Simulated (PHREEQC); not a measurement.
PHREEQC input (ion-association model, phreeqc.dat):

```
SOLUTION 1
  temp 25
  units mol/kgw
  pH 7 charge
  S(6) 0.08435
  Fe(2) 0.00035
END
```

Output:

```
Initial solution 1.

-----------------------------Solution composition------------------------------

	Elements           Molality       Moles

	Fe(2)             3.500e-04   3.500e-04
	S(6)              8.435e-02   8.435e-02

----------------------------Description of solution----------------------------

                                       pH  =   1.080      Charge balance
                                       pe  =   4.000
    Specific Conductance (µS/cm,  25°C)  = 33949
                        Density (g/cm³)  =   1.00235
                               Volume (L)  =   1.00593
                        Activity of water  =   0.997
                 Ionic strength (mol/kgw)  =   1.204e-01
                       Mass of water (kg)  =   1.000e+00
                 Total alkalinity (eq/kg)  =  -1.680e-01
                       Temperature (°C)  =  25.00
                  Electrical balance (eq)  =  -6.240e-10
 Percent error, 100*(Cat-|An|)/(Cat+|An|)  =  -0.00
                               Iterations  =   8
                                  Total H  = 1.111804e+02
                                  Total O  = 5.584362e+01

----------------------------Distribution of species----------------------------

                                               Log       Log       Log    mole V
   Species          Molality    Activity  Molality  Activity     Gamma  cm³/mol

   H+              1.017e-01   8.321e-02    -0.992    -1.080    -0.087      0.00
   OH-             1.623e-13   1.213e-13   -12.790   -12.916    -0.127     -3.68
   H2O             5.551e+01   9.968e-01     1.744    -0.001     0.000     18.07
Fe(2)         3.500e-04
   Fe+2            2.039e-04   7.744e-05    -3.691    -4.111    -0.420    -21.41
   FeSO4           8.449e-05   8.686e-05    -4.073    -4.061     0.012     18.97
   FeHSO4+         6.162e-05   4.751e-05    -4.210    -4.323    -0.113     (0)
   FeOH+           3.803e-13   2.934e-13   -12.420   -12.533    -0.113     (0)
   Fe(OH)2         2.910e-23   2.991e-23   -22.536   -22.524     0.012     (0)
   Fe(OH)3-        1.726e-32   1.331e-32   -31.763   -31.876    -0.113     (0)
H(0)          9.535e-14
   H2              4.768e-14   4.902e-14   -13.322   -13.310     0.012     28.61
O(0)          0.000e+00
   O2              0.000e+00   0.000e+00   -65.775   -65.763     0.012     30.40
S(6)          8.435e-02
   HSO4-           6.619e-02   5.103e-02    -1.179    -1.292    -0.113     40.56
   SO4-2           1.802e-02   6.308e-03    -1.744    -2.200    -0.456     15.70
   FeSO4           8.449e-05   8.686e-05    -4.073    -4.061     0.012     18.97
   FeHSO4+         6.162e-05   4.751e-05    -4.210    -4.323    -0.113     (0)

------------------------------Saturation indices-------------------------------

  Phase               SI** log IAP   log K(298 K,   1 atm)

  H2(g)           -10.21    -13.31   -3.10  H2
  H2O(g)           -1.50     -0.00    1.50  H2O
  Melanterite      -4.11     -6.32   -2.21  FeSO4:7H2O
  O2(g)           -62.87    -65.76   -2.89  O2

**For a gas, SI = log10(fugacity). Fugacity = pressure * phi / 1 atm.
  For ideal gases, phi = 1.
```

Precipitation was switched off in this run. Species that the database lacks are ignored. Rows of some solids may be left out of the saturation table. The pe isn't typed and stays at its default of 4, so the indices of metals, sulfur and redox gases mean little.
